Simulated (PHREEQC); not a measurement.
PHREEQC input (Pitzer model, pitzer.dat):

```
SOLUTION 1
  temp 70
  units mol/kgw
  pH 7 charge
  Cl 6.2
  Mg 3.1
  S(6) 0.059
  Na 0.118
END
```

Output (species under 1e-12 mol/kgw left out):

```
Initial solution 1.

-----------------------------Solution composition------------------------------

	Elements           Molality       Moles

	Cl                6.200e+00   6.200e+00
	Mg                3.100e+00   3.100e+00
	Na                1.180e-01   1.180e-01
	S(6)              5.900e-02   5.900e-02

----------------------------Description of solution----------------------------

                                       pH  =   4.059      Charge balance
                                       pe  =   4.000
    Specific Conductance (µS/cm,  70°C)  = 255448
                        Density (g/cm³)  =   1.18792
                               Volume (L)  =   1.09732
                        Activity of water  =   0.731
                 Ionic strength (mol/kgw)  =   9.477e+00
                       Mass of water (kg)  =   1.000e+00
                 Total alkalinity (eq/kg)  =   1.695e-13
                       Temperature (°C)  =  70.00
                  Electrical balance (eq)  =   8.708e-10
 Percent error, 100*(Cat-|An|)/(Cat+|An|)  =   0.00
                               Iterations  =  18
                         Gamma iterations  =   6
                      Osmotic coefficient  =   1.83831
                         Density of water  =   0.97776
                                  Total H  = 1.110125e+02
                                  Total O  = 5.574223e+01

----------------------------Distribution of species----------------------------

                                                    MacInnes  MacInnes
                                MacInnes       Log       Log       Log    mole V
   Species          Molality    Activity  Molality  Activity     Gamma  cm³/mol

   H+              8.042e-06   8.731e-05    -5.095    -4.059     1.036      0.00
   OH-             5.224e-08   1.352e-09    -7.282    -8.869    -1.587     10.52
   H2O             5.551e+01   7.306e-01     1.744    -0.136     0.000     18.43
Cl            6.200e+00
   Cl-             6.200e+00   4.299e+00     0.792     0.633    -0.159     20.72
Mg            3.100e+00
   Mg+2            3.100e+00   2.436e+01     0.491     1.387     0.895    -18.02
   MgOH+           1.002e-05   9.604e-06    -4.999    -5.018    -0.018     (0)
Na            1.180e-01
   Na+             1.180e-01   3.887e-01    -0.928    -0.410     0.518      2.05
S(6)          5.900e-02
   SO4-2           5.900e-02   9.288e-05    -1.229    -4.032    -2.803     29.22
   HSO4-           2.025e-06   2.939e-06    -5.694    -5.532     0.162     44.20

------------------------------Saturation indices-------------------------------

  Phase               SI** log IAP   log K(343 K,   1 atm)

  Bischofite       -2.20      1.84    4.04  MgCl2:6H2O
  Brucite          -5.94    -16.35  -10.41  Mg(OH)2
  Epsomite         -1.99     -3.60   -1.61  MgSO4:7H2O
  H2O(g)           -0.65     -0.14    0.51  H2O
  Halite           -1.39      0.22    1.62  NaCl
  Hexahydrite      -1.77     -3.46   -1.69  MgSO4:6H2O
  Kieserite        -1.53     -2.78   -1.25  MgSO4:H2O
  Leonhardite      -2.30     -3.19   -0.89  MgSO4:4H2O
  MgCl2_2H2O       -8.92      2.38   11.30  MgCl2:2H2O
  MgCl2_4H2O       -3.96      2.11    6.07  MgCl2:4H2O
  Mirabilite       -6.28     -6.22    0.07  Na2SO4:10H2O
  Pentahydrite     -2.04     -3.33   -1.28  MgSO4:5H2O
  Thenardite       -4.32     -4.85   -0.53  Na2SO4

**For a gas, SI = log10(fugacity). Fugacity = pressure * phi / 1 atm.
  For ideal gases, phi = 1.
```

This is a speciation only: nothing precipitates in the calculation. At this temperature some constants are extrapolated from 25 °C, and those without enthalpy data are left unchanged. Rows of some solids may be left out of the saturation table. The pe isn't typed and stays at its default of 4, so the indices of metals, sulfur and redox gases mean little. Solids whose constants lack an enthalpy keep their 25 °C log K in the table.
